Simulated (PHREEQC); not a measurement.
Part of a PHREEQC output (ion-association model, phreeqc.dat) (species under 1e-09 mol/kgw left out):

```
Initial solution 1.

-----------------------------Solution composition------------------------------

	Elements           Molality       Moles

	C(4)              2.700e-01   2.700e-01
	Na                3.880e-01   3.880e-01
	P                 5.900e-02   5.900e-02

----------------------------Description of solution----------------------------

                                       pH  =   7.930      Charge balance
                                       pe  =   4.000
    Specific Conductance (µS/cm,  25°C)  = 23612
                        Density (g/cm³)  =   1.02065
                               Volume (L)  =   1.01013
                        Activity of water  =   0.988
                 Ionic strength (mol/kgw)  =   4.048e-01
                       Mass of water (kg)  =   1.000e+00
                 Total alkalinity (eq/kg)  =   3.290e-01
                       Total CO2 (mol/kg)  =   2.700e-01
                       Temperature (°C)  =  25.00
                  Electrical balance (eq)  =   1.828e-15
 Percent error, 100*(Cat-|An|)/(Cat+|An|)  =   0.00
                               Iterations  =   8
                                  Total H  = 1.113333e+02
                                  Total O  = 5.654815e+01

----------------------------Distribution of species----------------------------

                                               Log       Log       Log    mole V
   Species          Molality    Activity  Molality  Activity     Gamma  cm³/mol

   OH-             1.311e-06   8.513e-07    -5.882    -6.070    -0.187     -3.10
   H+              1.523e-08   1.175e-08    -7.817    -7.930    -0.113      0.00
   H2O             5.551e+01   9.884e-01     1.744    -0.005     0.000     18.07
C(4)          2.700e-01
   HCO3-           2.371e-01   1.669e-01    -0.625    -0.778    -0.152     26.18
   NaHCO3          2.182e-02   2.396e-02    -1.661    -1.621     0.040      1.80
   NaCO3-          4.334e-03   3.166e-03    -2.363    -2.500    -0.136      1.44
   CO2             4.064e-03   4.461e-03    -2.391    -2.351     0.040     34.43
   CO3-2           2.712e-03   6.660e-04    -2.567    -3.177    -0.610     -2.80
   (CO2)2          3.328e-07   3.653e-07    -6.478    -6.437     0.040     68.87
Na            3.880e-01
   Na+             3.540e-01   2.553e-01    -0.451    -0.593    -0.142     -0.71
   NaHCO3          2.182e-02   2.396e-02    -1.661    -1.621     0.040      1.80
   NaHPO4-         7.886e-03   5.551e-03    -2.103    -2.256    -0.152     62.38
   NaCO3-          4.334e-03   3.166e-03    -2.363    -2.500    -0.136      1.44
P             5.900e-02
   HPO4-2          4.810e-02   1.115e-02    -1.318    -1.953    -0.635      8.99
   NaHPO4-         7.886e-03   5.551e-03    -2.103    -2.256    -0.152     62.38
   H2PO4-          2.999e-03   2.111e-03    -2.523    -2.676    -0.152     34.24
   PO4-3           1.667e-05   4.279e-07    -4.778    -6.369    -1.591    -18.51
   H3PO4           3.327e-09   3.652e-09    -8.478    -8.437     0.040     47.41

------------------------------Saturation indices-------------------------------

  Phase               SI** log IAP   log K(298 K,   1 atm)

  CO2(g)           -0.88     -2.35   -1.47  CO2
  H2(g)           -23.91    -27.01   -3.10  H2
  H2O(g)           -1.51     -0.01    1.50  H2O
  O2(g)           -35.48    -38.37   -2.89  O2

**For a gas, SI = log10(fugacity). Fugacity = pressure * phi / 1 atm.
  For ideal gases, phi = 1.
```

Question: What share of the Na does its main species hold, and what mean charge does dissolved Na carry?

Answer: Na+ holds 91 % of the Na; over all its species the charge per Na is 0.88.

Precipitation was switched off in this run. Rows of some solids may be left out of the saturation table. The pe isn't typed and stays at its default of 4, so the indices of metals, sulfur and redox gases mean little.
